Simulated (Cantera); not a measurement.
A closed system holds: 1 mol Ti(OiPr)4, 1.3 mol H2O, 4.5 mol N2, held at 2100 K and 61.0 mbar.

Cantera equilibrium calculation (NASA polynomials, part measured and part estimated; ideal gas, pure solids and liquids). Candidate condensed phases: C, C6H6, C7H8, C8H18, H2O, Ti, TiC, TiN, TiO, TiO2, Ti2O3, Ti3O5, Ti4O7; 139 gas species. The feed counts by its element totals alone. TiC: taken at fixed stoichiometry. Kinetics and transport are ignored.

Base state: H2 0.597, CO 0.210, N2 0.175, H 0.00975, HCN 0.00693, C2H2 (acetylene) 0.000863, HNC 0.000468 (mole fractions); condensed: C(graphite) + TiC(s).

### Question
What changes in the equilibrium state with this change: Ti(OiPr)4 replaced by TiCl4?

### Answer
```
species            before    after
----------------  -------  -------
N2                  0.175    0.567
HCl                     0    0.323
Cl                      0   0.0729
H2                  0.597  0.00169
CO                  0.210        0
TiCl3                   0   0.0224
TiCl4                   0  0.00792
HCN               0.00693        0
TiOCl2                  0  0.00353
C(graphite), mol     5.47        0
TiC(s), mol         1.000        0
Ti4O7(l), mol           0    0.181
```
The tables' values for TiCl2, TiOCl are old estimates; treat these amounts as uncertain. Condensed phases not in the tables: Magnéli phases beyond Ti4O7. Further candidate phases: NH4Cl, TiCl2, TiCl3, TiCl4.

### Question
What changes in the equilibrium state with this change: Ti(OiPr)4 replaced by Ti?

### Answer
| species | before | after |
|---|---|---|
| N2 | 0.175 | 0.771 |
| H2 | 0.597 | 0.223 |
| H | 0.00975 | 0.00595 |
| CO | 0.210 | 0 |
| TiO | 2.36e-9 | 3.51e-5 |
| HCN | 0.00693 | 0 |
| C2H2 (acetylene) | 0.000863 | 0 |
| HNC | 0.000468 | 0 |
| H2O | 6.15e-7 | 0.000294 |
| C(graphite), mol | 5.47 | 0 |
| TiC(s), mol | 1.000 | 0 |
| TiN(s), mol | 0 | 0.134 |
| Ti2O3(s), mol | 0 | 0.433 |
Mutual solubility and eutectic melting of coexisting phases are not modelled. TiN: taken at fixed stoichiometry.

### Question
What changes in the equilibrium state with this change: pressure from 61.0 mbar to 1.00 bar?

### Answer
```tsv
species	before	after
H2	0.597	0.603
CO	0.210	0.211
N2	0.175	0.175
H	0.00975	0.00242
CH4	7.18e-6	0.000120
H2O	6.15e-7	1.02e-5
C(graphite), mol	5.47	5.47
TiC(s), mol	1.000	1.00
```
